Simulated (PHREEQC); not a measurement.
PHREEQC input (ion-association model, phreeqc.dat):

```
SOLUTION 1
  temp 29
  units mol/kgw
  pH 7 charge
  S(6) 0.0016
  Na 0.0032
  Cl 0.074
  Cu(2) 0.037
  B 0.016
  F 0.064
END
```

Output:

```
Initial solution 1.

-----------------------------Solution composition------------------------------

	Elements           Molality       Moles

	B                 1.600e-02   1.600e-02
	Cl                7.400e-02   7.400e-02
	Cu(2)             3.700e-02   3.700e-02
	F                 6.400e-02   6.400e-02
	Na                3.200e-03   3.200e-03
	S(6)              1.600e-03   1.600e-03

----------------------------Description of solution----------------------------

                                       pH  =   1.923      Charge balance
                                       pe  =   4.000
    Specific Conductance (µS/cm,  29°C)  = 12401
                        Density (g/cm³)  =   1.00200
                               Volume (L)  =   1.00471
                        Activity of water  =   0.997
                 Ionic strength (mol/kgw)  =   1.215e-01
                       Mass of water (kg)  =   1.000e+00
                 Total alkalinity (eq/kg)  =  -6.400e-02
                       Temperature (°C)  =  29.00
                  Electrical balance (eq)  =   1.154e-12
 Percent error, 100*(Cat-|An|)/(Cat+|An|)  =   0.00
                               Iterations  =  12
                                  Total H  = 1.110404e+02
                                  Total O  = 5.551862e+01

----------------------------Distribution of species----------------------------

                                               Log       Log       Log    mole V
   Species          Molality    Activity  Molality  Activity     Gamma  cm³/mol

   H+              1.462e-02   1.193e-02    -1.835    -1.923    -0.088      0.00
   OH-             1.531e-12   1.141e-12   -11.815   -11.943    -0.128     -3.53
   H2O             5.551e+01   9.974e-01     1.744    -0.001     0.000     18.09
B             1.600e-02
   BF4-            1.345e-02   1.035e-02    -1.871    -1.985    -0.114     (0)
   H3BO3           1.644e-03   1.690e-03    -2.784    -2.772     0.012     39.52
   BF3OH-          7.420e-04   5.706e-04    -3.130    -3.244    -0.114     (0)
   BF2(OH)2-       1.626e-04   1.250e-04    -3.789    -3.903    -0.114     (0)
   BF(OH)3-        3.409e-07   2.622e-07    -6.467    -6.581    -0.114     (0)
   H2BO3-          1.139e-10   8.759e-11    -9.944   -10.058    -0.114     (0)
Cl            7.400e-02
   Cl-             7.097e-02   5.331e-02    -1.149    -1.273    -0.124     18.47
   CuCl+           2.899e-03   2.186e-03    -2.538    -2.660    -0.123      0.03
   CuCl2           6.350e-05   6.530e-05    -4.197    -4.185     0.012     35.39
   CuCl3-          1.757e-08   1.324e-08    -7.755    -7.878    -0.123     (0)
   CuCl4-2         1.106e-11   3.877e-12   -10.956   -11.412    -0.455     (0)
Cu(2)         3.700e-02
   Cu+2            3.335e-02   1.256e-02    -1.477    -1.901    -0.424    -25.92
   CuCl+           2.899e-03   2.186e-03    -2.538    -2.660    -0.123      0.03
   CuSO4           5.765e-04   5.929e-04    -3.239    -3.227     0.012     13.56
   CuF+            1.152e-04   8.859e-05    -3.939    -4.053    -0.114     (0)
   CuCl2           6.350e-05   6.530e-05    -4.197    -4.185     0.012     35.39
   CuCl3-          1.757e-08   1.324e-08    -7.755    -7.878    -0.123     (0)
   CuOH+           1.392e-08   1.050e-08    -7.856    -7.979    -0.123     (0)
   Cu2(OH)2+2      2.039e-10   7.133e-11    -9.691   -10.147    -0.456     (0)
   CuCl4-2         1.106e-11   3.877e-12   -10.956   -11.412    -0.455     (0)
   Cu(OH)2         1.782e-12   1.833e-12   -11.749   -11.737     0.012     (0)
   Cu(OH)3-        1.200e-23   9.231e-24   -22.921   -23.035    -0.114     (0)
   Cu(OH)4-2       4.400e-34   1.539e-34   -33.357   -33.813    -0.456     (0)
F             6.400e-02
   BF4-            1.345e-02   1.035e-02    -1.871    -1.985    -0.114     (0)
   HF              6.997e-03   7.196e-03    -2.155    -2.143     0.012     12.67
   BF3OH-          7.420e-04   5.706e-04    -3.130    -3.244    -0.114     (0)
   F-              5.018e-04   3.739e-04    -3.299    -3.427    -0.128     -0.98
   BF2(OH)2-       1.626e-04   1.250e-04    -3.789    -3.903    -0.114     (0)
   CuF+            1.152e-04   8.859e-05    -3.939    -4.053    -0.114     (0)
   HF2-            1.382e-05   1.063e-05    -4.860    -4.974    -0.114     22.53
   NaF             5.167e-07   5.313e-07    -6.287    -6.275     0.012      7.40
   BF(OH)3-        3.409e-07   2.622e-07    -6.467    -6.581    -0.114     (0)
H(0)          1.885e-15
   H2              9.426e-16   9.693e-16   -15.026   -15.014     0.012     28.60
Na            3.200e-03
   Na+             3.196e-03   2.469e-03    -2.495    -2.607    -0.112     -0.86
   NaSO4-          3.683e-06   2.856e-06    -5.434    -5.544    -0.111     16.51
   NaF             5.167e-07   5.313e-07    -6.287    -6.275     0.012      7.40
   NaOH            2.739e-25   2.817e-25   -24.562   -24.550     0.012     (0)
O(0)          0.000e+00
   O2              0.000e+00   0.000e+00   -61.094   -61.081     0.012     30.70
S(6)          1.600e-03
   SO4-2           6.489e-04   2.250e-04    -3.188    -3.648    -0.460     16.21
   CuSO4           5.765e-04   5.929e-04    -3.239    -3.227     0.012     13.56
   HSO4-           3.709e-04   2.853e-04    -3.431    -3.545    -0.114     40.82
   NaSO4-          3.683e-06   2.856e-06    -5.434    -5.544    -0.111     16.51

------------------------------Saturation indices-------------------------------

  Phase               SI** log IAP   log K(302 K,   1 atm)

  H2(g)           -11.90    -15.01   -3.11  H2
  H2O(g)           -1.40     -0.00    1.40  H2O
  Halite           -5.45     -3.88    1.57  NaCl
  O2(g)           -58.16    -61.08   -2.92  O2

**For a gas, SI = log10(fugacity). Fugacity = pressure * phi / 1 atm.
  For ideal gases, phi = 1.
```

No solid was allowed to form. Real BF4- forms and hydrolyses slowly; the run takes it at equilibrium. Rows of some solids may be left out of the saturation table. The pe isn't typed and stays at its default of 4, so the indices of metals, sulfur and redox gases mean little. The printed conductance leaves out ions that have no diffusion coefficient in the database.
